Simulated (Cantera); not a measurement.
Standard-state values (1 bar) from the NASA 1993 polynomials, evaluated with Cantera. Values are per mole of reaction as written; species without (g) are pure solids or liquids, kept so even where they would boil at 1 bar. TiO: taken at fixed stoichiometry.

Ti + H2O(g) → TiO + H2(g), with ΔH° = -300.8 kJ and ΔS° = -54.0 J/K at 300 K.

How far is the shortcut ΔG° ≈ ΔH°(300 K) − T·ΔS°(300 K) from the full temperature-dependent value at 400, 475, 550, 625, 700, 775, 850, 925, 1000, 1075, 1150 K?


```
T (K)  shortcut (kJ)  full (kJ)  difference (kJ)  difference in log10 K
-----  -------------  ---------  ---------------  ---------------------
400           -279.2     -279.4              0.2                  -0.02
475           -275.2     -275.7              0.5                  -0.06
550           -271.1     -272.2              1.0                  -0.10
625           -267.1     -268.8              1.7                  -0.14
700           -263.0     -265.5              2.5                  -0.19
775           -259.0     -262.4              3.5                  -0.23
850           -254.9     -259.4              4.5                  -0.28
925           -250.9     -256.6              5.7                  -0.32
1000          -246.8     -253.8              7.0                  -0.36
1075          -242.8     -251.1              8.3                  -0.40
1150          -238.7     -248.4              9.7                  -0.44
```
The shortcut ignores the heat-capacity change of the reaction.
